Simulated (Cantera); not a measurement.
Source: NASA polynomial tables (part measured, part estimated), evaluated in Cantera. Values are per mole of reaction as written; species without (g) are pure solids or liquids, kept so even where they would boil at 1 bar.

Between 1048 and 2398 K, where is each reaction favourable under standard conditions?
- 4 NH3(g) + 7 ZrO2(g) = 2 N2O(g) + 7 Zr + 6 H2O2(g)


- 4 NH3(g) + 7 ZrO2(g) = 2 N2O(g) + 7 Zr + 6 H2O2(g): ΔG° is 2099 kJ at 1048 K and 2667 kJ at 2398 K; it stays positive (K < 1). ΔH° is 1895 kJ and ΔS° -322 J/K at 2398 K.
